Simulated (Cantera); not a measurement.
**Adiabatic ignition**

An adiabatic, constant-volume homogeneous reactor starts with CH4 : O2 : N2 = 1 : 5.26 : 19.8 (molar parts), at 1423 K and 10.0 bar.

Detailed kinetics in Cantera: GRI-Mech 3.0 (53 species, 325 reactions).

```csv
t (s),T (K),P (bar),x CH4,x O2,x O,x CH3,x CH2CO,x H2O2,x HO2
1.00e-6,1423,10.00,0.0384,0.202,9.01e-10,1.51e-7,<1e-12,8.02e-10,1.23e-7
2.86e-6,1423,10.00,0.0384,0.202,1.64e-9,4.64e-7,<1e-12,4.97e-9,3.47e-7
8.18e-6,1423,10.00,0.0384,0.202,4.27e-9,1.59e-6,<1e-12,2.23e-8,9.52e-7
2.34e-5,1423,10.00,0.0384,0.202,1.75e-8,7.16e-6,<1e-12,7.18e-8,2.43e-6
6.69e-5,1423,10.0,0.0382,0.202,1.06e-7,3.91e-5,8.37e-10,2.06e-7,5.84e-6
0.000191,1437,10.1,0.0363,0.200,7.80e-7,0.000125,1.08e-6,2.89e-6,3.87e-5
0.000548,2422,17.1,<1e-12,0.124,0.000833,<1e-12,<1e-12,6.39e-7,1.36e-5
0.00157,2417,17.0,<1e-12,0.123,0.000809,<1e-12,<1e-12,6.29e-7,1.34e-5
0.00448,2406,16.9,<1e-12,0.121,0.000759,<1e-12,<1e-12,6.07e-7,1.28e-5
0.0128,2393,16.8,<1e-12,0.118,0.000702,<1e-12,<1e-12,5.82e-7,1.21e-5
0.0367,2388,16.8,<1e-12,0.117,0.000682,<1e-12,<1e-12,5.73e-7,1.19e-5
0.105,2388,16.8,<1e-12,0.117,0.000682,<1e-12,<1e-12,5.73e-7,1.19e-5
0.300,2388,16.8,<1e-12,0.117,0.000682,<1e-12,<1e-12,5.73e-7,1.19e-5
```
x: mole fraction; the columns are a selection and need not sum to one.

```yaml
time_of_steepest_temperature_rise: 0.266 ms
temperature at 0.300 s: 2388 K
equilibrium_temperature: 2388 K
x(CH4) at 0.300 s: <1e-12 (gas-phase equilibrium <1e-12)
x(O2) at 0.300 s: 0.117 (gas-phase equilibrium 0.117)
x(O) at 0.300 s: 0.000682 (gas-phase equilibrium 0.000682)
```
